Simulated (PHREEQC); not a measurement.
Na2CO3 is added in steps, without added water, to 1 kg of water holding 0.0046 mol/kgw Al2(SO4)3 and 0.0039 mol/kgw NaHCO3, at 25 °C. Oxygen alone is held at its pressure in air (log pO2 = -0.68). No CO2 enters from the air. Precipitation was switched off in this run.

Base run: PHREEQC, ion-association model, wateq4f.dat. Each further column changes one thing. The table gives pH.

```csv
Na2CO3 added (mol),base,diluted 5-fold with water,Al2(SO4)3 from 0.0046 to 0.0069 mol/kgw,Al2(SO4)3 left out,solids may form
0,5.28,5.05,5.20,8.26,3.86
0.004812,5.76,6.63,5.65,10.17,4.02
0.01203,6.12,9.79,5.95,10.46,4.81
0.01684,6.31,10.05,6.09,10.56,6.23
0.02406,6.60,10.24,6.27,10.65,7.08
0.02888,6.86,10.32,?,10.70,8.55
0.03609,7.82,10.40,6.58,10.75,9.29
0.04091,8.85,10.45,?,10.78,9.46
0.04813,9.25,10.50,?,10.82,9.62
0.05294,9.39,10.53,7.57,10.84,9.70
0.06016,9.53,10.57,8.70,10.87,9.78
0.06497,9.59,10.59,8.97,10.88,9.83
0.07219,9.67,10.62,9.19,10.90,9.88
0.077,9.72,10.64,9.28,10.91,9.92
```

Q: Complete the blanks.

A: 
- 0.02888, Al2(SO4)3 from 0.0046 to 0.0069 mol/kgw: 6.39
- 0.04091, Al2(SO4)3 from 0.0046 to 0.0069 mol/kgw: 6.74
- 0.04813, Al2(SO4)3 from 0.0046 to 0.0069 mol/kgw: 7.09

In at least one series the solution becomes supersaturated in solids that the run did not let form, among them Boehmite, Basaluminite.  Solids allowed in the column 'solids may form': Boehmite, Basaluminite, Mirabilite, Nahcolite, Natron.
